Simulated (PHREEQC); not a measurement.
Part of a PHREEQC output (ion-association model, phreeqc.dat) (species under 1e-09 mol/kgw left out):

```
Initial solution 1.

-----------------------------Solution composition------------------------------

	Elements           Molality       Moles

	C(4)              2.300e-03   2.300e-03
	Cl                2.600e-03   2.600e-03
	K                 2.600e-03   2.600e-03
	Na                2.660e-03   2.660e-03
	S(6)              1.800e-04   1.800e-04

----------------------------Description of solution----------------------------

                                       pH  =   8.294      Charge balance
                                       pe  =   4.000
    Specific Conductance (µS/cm,  20°C)  = 549
                        Density (g/cm³)  =   0.99849
                               Volume (L)  =   1.00192
                        Activity of water  =   1.000
                 Ionic strength (mol/kgw)  =   5.452e-03
                       Mass of water (kg)  =   1.000e+00
                 Total alkalinity (eq/kg)  =   2.300e-03
                       Total CO2 (mol/kg)  =   2.300e-03
                       Temperature (°C)  =  20.00
                  Electrical balance (eq)  =   3.903e-18
 Percent error, 100*(Cat-|An|)/(Cat+|An|)  =   0.00
                               Iterations  =   7
                                  Total H  = 1.110147e+02
                                  Total O  = 5.551381e+01

----------------------------Distribution of species----------------------------

                                               Log       Log       Log    mole V
   Species          Molality    Activity  Molality  Activity     Gamma  cm³/mol

   OH-             1.457e-06   1.346e-06    -5.837    -5.871    -0.034     -4.29
   H+              5.458e-09   5.086e-09    -8.263    -8.294    -0.031      0.00
   H2O             5.551e+01   9.998e-01     1.744    -0.000     0.000     18.05
C(4)          2.300e-03
   HCO3-           2.248e-03   2.083e-03    -2.648    -2.681    -0.033     24.33
   CO2             2.549e-05   2.553e-05    -4.594    -4.593     0.001     34.19
   CO3-2           2.338e-05   1.725e-05    -4.631    -4.763    -0.132     -5.58
   NaHCO3          2.959e-06   2.962e-06    -5.529    -5.528     0.001      1.80
   NaCO3-          6.604e-07   6.107e-07    -6.180    -6.214    -0.034     -1.48
Cl            2.600e-03
   Cl-             2.600e-03   2.403e-03    -2.585    -2.619    -0.034     17.94
K             2.600e-03
   K+              2.598e-03   2.400e-03    -2.585    -2.620    -0.034      8.87
   KSO4-           2.158e-06   2.000e-06    -5.666    -5.699    -0.033     34.00
Na            2.660e-03
   Na+             2.655e-03   2.457e-03    -2.576    -2.610    -0.034     -1.70
   NaHCO3          2.959e-06   2.962e-06    -5.529    -5.528     0.001      1.80
   NaSO4-          1.667e-06   1.545e-06    -5.778    -5.811    -0.033     14.22
   NaCO3-          6.604e-07   6.107e-07    -6.180    -6.214    -0.034     -1.48
S(6)          1.800e-04
   SO4-2           1.762e-04   1.296e-04    -3.754    -3.888    -0.133     13.95
   KSO4-           2.158e-06   2.000e-06    -5.666    -5.699    -0.033     34.00
   NaSO4-          1.667e-06   1.545e-06    -5.778    -5.811    -0.033     14.22

------------------------------Saturation indices-------------------------------

  Phase               SI** log IAP   log K(293 K,   1 atm)

  CO2(g)           -3.19     -4.59   -1.41  CO2
  H2(g)           -24.63    -27.72   -3.09  H2
  H2O(g)           -1.63     -0.00    1.63  H2O
  Halite           -6.79     -5.23    1.57  NaCl
  O2(g)           -35.74    -38.59   -2.85  O2
  Sylvite          -6.11     -5.24    0.87  KCl

**For a gas, SI = log10(fugacity). Fugacity = pressure * phi / 1 atm.
  For ideal gases, phi = 1.
```

Question: What share of the C does its main species hold, and what mean charge does dissolved C carry?

Answer: HCO3- holds 98 % of the C; over all its species the charge per C is -1.00.

Precipitation was switched off in this run. Complexes and solids missing from the database can't appear. Rows of some solids may be left out of the saturation table. The pe isn't typed and stays at its default of 4, so the indices of metals, sulfur and redox gases mean little.
